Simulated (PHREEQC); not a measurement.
Solution (25 °C): 0.18 mol/kgw NaH2PO4 and 0.0061 mol/kgw NaAsO2. Closed to the air; pH follows from the charge balance.

Model: ion-association model, wateq4f.dat, run in PHREEQC.

| quantity | before | after |
|---|---|---|
| pH | 5.32 | 6.10 |
| ionic strength (mol/kgw) | 0.191 | 0.240 |
| H2PO4- (mol/kgw) | 0.174 | 0.147 |
| HPO4-2 (mol/kgw) | 0.00558 | 0.0301 |
| NaHPO4- (mol/kgw) | 0.000609 | 0.00300 |
| H3PO4 (mol/kgw) | 8.76e-5 | 1.20e-5 |
| SI of Arsenolite (As2O3) | -3.00 | -2.99 |

**Question.** Which change was made?
A) 0.027 mol/kgw NH3 added
B) NaH2PO4 from 0.18 to 0.018 mol/kgw
C) diluted 5-fold with water
D) 0.0035 mol/kgw NaCl added
E) temperature from 25 to 65 °C

**Answer.** A, 0.027 mol/kgw NH3 added

This is a speciation only: nothing precipitates in the calculation. H3PO4, which wateq4f.dat lacks, is added to it with the constant of phreeqc.dat.
